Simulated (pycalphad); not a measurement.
An equivalent pycalphad script:

```python
from pycalphad import Database, equilibrium, calculate, variables as v
import numpy as np
db = Database('COST507.tdb')
comps = ['AL', 'N', 'VA']
phases = ['ALN', 'FCC_A1', 'GAS', 'LIQUID']
eq = equilibrium(db, comps, phases, {v.X('N'): 0.396, v.T: np.arange(2900, 499, -40), v.P: 101325, v.N: 1}, output=['HM', 'SM'])
```

CALPHAD calculation (pycalphad, COST 507 light-alloy database (1999)), 1 atm. The database dates from 1999; later assessments differ in places, in temperatures and in the compounds included. Phase fractions are per mole of atoms. Diffusion is slow at the low end, where real alloys seldom reach equilibrium.

Results at three of the temperatures:

```
T = 2900.00 K, P = 101325 Pa, N = 1 mol of atoms
G = -285263 J/mol, H = 248975 J/mol, S = 184.22 J/(mol K)  (SER reference)
chemical potentials (J/mol): Al -238037, N -357294
phase             fraction      x(Al)       x(N)
GAS                 1.0000     0.6040     0.3960
```

```
T = 2700.00 K, P = 101325 Pa, N = 1 mol of atoms
G = -249789 J/mol, H = -62411 J/mol, S = 69.40 J/(mol K)  (SER reference)
chemical potentials (J/mol): Al -199046, N -327184
phase             fraction      x(Al)       x(N)
ALN                 0.7913     0.5000     0.5000
LIQUID              0.2087     0.9984     0.0016
```

```
T = 1340.00 K, P = 101325 Pa, N = 1 mol of atoms
G = -166660 J/mol, H = -98652 J/mol, S = 50.75 J/(mol K)  (SER reference)
chemical potentials (J/mol): Al -69371, N -315051
phase             fraction      x(Al)       x(N)
ALN                 0.7918     0.5000     0.5000
LIQUID              0.2082     0.9994   0.000588
```

Changes of the phase set, refined by bisection:

```json
[
 {"T (°C)": "2460.8", "phases above": "gas", "phases below": "gas + liquid"},
 {"T (°C)": "2434.6", "phases above": "gas + liquid", "phases below": "ALN + liquid"},
 {"T (°C)": "660.2", "phases above": "ALN + liquid", "phases below": "ALN + fcc"}
]
```

Database names, with the compositions (at.%) that they take in these runs: ALN: Al 50 N 50.
